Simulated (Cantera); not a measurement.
Cantera run:

```python
import numpy as np
import cantera as ct

gas_names = """
    OH H2O2 KOH
""".split()
cond_names = """
    K(cr) K(L) KOH(a) KOH(b) KOH(L)
""".split()


def load(file, names, dense=False):
    # The tables refer to 1 bar. Condensed volumes are neglected.
    table = {s.name: s for s in ct.Species.list_from_file(file)}
    out = []
    for n in names:
        d = dict(table[n].input_data)
        d["thermo"] = dict(d["thermo"], **{"reference-pressure": 1e5})
        if dense:
            d["equation-of-state"] = {"model": "constant-volume", "density": "1e6 g/cm^3"}
        out.append(ct.Species.from_dict(d))
    return out


species = {s.name: s for s in load("nasa_gas.yaml", gas_names) + load("nasa_condensed.yaml", cond_names)}
# Each term lists the table entries of one substance; the one whose range holds T is used.
reactions = {
    'K + OH(g) = KOH':
        [(-1, ['K(cr)', 'K(L)']), (-1, ['OH']), (1, ['KOH(a)', 'KOH(b)', 'KOH(L)'])],
    'H2O2(g) + 2 K = 2 KOH(g)':
        [(-1, ['H2O2']), (-2, ['K(cr)', 'K(L)']), (2, ['KOH'])],
}


def pick(names, T):
    return next(species[n] for n in names if species[n].thermo.min_temp <= T <= species[n].thermo.max_temp)


results = []
for label, terms in reactions.items():
    print(label)
    print("     T/K   dH/kJ  dS/(J/K)   dG/kJ   log10 K")
    for T in [373, 523, 673, 823, 973, 1123]:
        used = [(nu, pick(names, T)) for nu, names in terms]
        dH = sum(nu * s.thermo.h(T) for nu, s in used) / 1e6
        dS = sum(nu * s.thermo.s(T) for nu, s in used) / 1e3
        dG = dH - T * dS / 1e3
        logK = -dG * 1e6 / (ct.gas_constant * T * np.log(10))
        results.append((label, T, dH, dS, dG, logK, [s.name for _, s in used]))
        print(f"{T:8g} {dH:8.1f} {dS:8.1f} {dG:8.1f} {logK:8.2f}")
```

It prints:

```
K + OH(g) = KOH
     T/K   dH/kJ  dS/(J/K)   dG/kJ   log10 K
     373   -465.9   -175.0   -400.6    56.11
     523   -457.3   -157.7   -374.8    37.43
     673   -454.5   -152.9   -351.5    27.28
     823   -442.4   -135.6   -330.8    20.99
     973   -439.0   -131.8   -310.7    16.68
    1123   -435.8   -128.8   -291.2    13.54
H2O2(g) + 2 K = 2 KOH(g)
     T/K   dH/kJ  dS/(J/K)   dG/kJ   log10 K
     373   -334.2     93.5   -369.0    51.68
     523   -335.3     90.8   -382.8    38.23
     673   -336.6     88.7   -396.3    30.76
     823   -338.1     86.6   -409.4    25.99
     973   -340.0     84.6   -422.3    22.67
    1123   -342.3     82.4   -434.8    20.22
```

Standard-state values (1 bar) from the NASA 1993 polynomials, evaluated with Cantera. Condensed species are held in their standard states even where they would react or evaporate.
